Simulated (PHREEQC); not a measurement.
H2SO4 is added in steps, without added water, to 1 kg of water holding 0.00047 mol/kgw PbCl2, 0.00015 mol/kgw HBF4 and 0.0028 mol/kgw Cu(NO3)2, at 29 °C. Oxygen is held at 0.21 atm. The system is closed to CO2. Nothing may precipitate in this run.

Base run: PHREEQC, ion-association model, wateq4f.dat. Each further column changes one thing. The table gives HSO4- (mol/kgw).

| H2SO4 added (mol) | base | PbCl2 left out | temperature from 29 to 45 °C | HBF4 from 0.00015 to 3e-05 mol/kgw | solids may form |
|---|---|---|---|---|---|
| 0 | 0 | 0 | 0 | 0 | 0 |
| 0.0002375 | 9.21e-6 | 1.00e-5 | 1.23e-5 | 6.54e-6 | 6.15e-6 |
| 0.000475 | 2.74e-5 | 2.96e-5 | 3.68e-5 | 2.33e-5 | (withheld) |
| 0.0007125 | 5.44e-5 | 5.86e-5 | 7.30e-5 | 4.95e-5 | 3.24e-5 |
| 0.00095 | 8.97e-5 | (withheld) | 0.000120 | 8.44e-5 | 5.96e-5 |
| 0.001187 | 0.000133 | (withheld) | 0.000177 | 0.000127 | 9.60e-5 |
| 0.001425 | 0.000183 | 0.000195 | 0.000242 | 0.000177 | 0.000141 |
| 0.001662 | 0.000240 | 0.000255 | (withheld) | 0.000234 | 0.000193 |
| 0.0019 | 0.000303 | 0.000321 | 0.000395 | 0.000297 | 0.000252 |

Q: Fill in the missing entries.

A: 
- 0.000475, solids may form: 1.51e-5
- 0.00095, PbCl2 left out: 9.62e-5
- 0.001187, PbCl2 left out: 0.000142
- 0.001662, temperature from 29 to 45 °C: 0.000315

In at least one series the solution becomes supersaturated in solids that the run did not let form, among them Anglesite. Real BF4- forms and hydrolyses slowly; the run takes it at equilibrium. At this temperature some constants are extrapolated from 25 °C, and those without enthalpy data are left unchanged. Solids allowed in the column 'solids may form': PbF2, Matlockite, Cu(OH)2, Brochantite, Antlerite, Atacamite, Cu2(OH)3NO3, Litharge, Anglesite, Cotunnite, Laurionite, Larnakite, Chalcanthite, CuF2:2H2O.
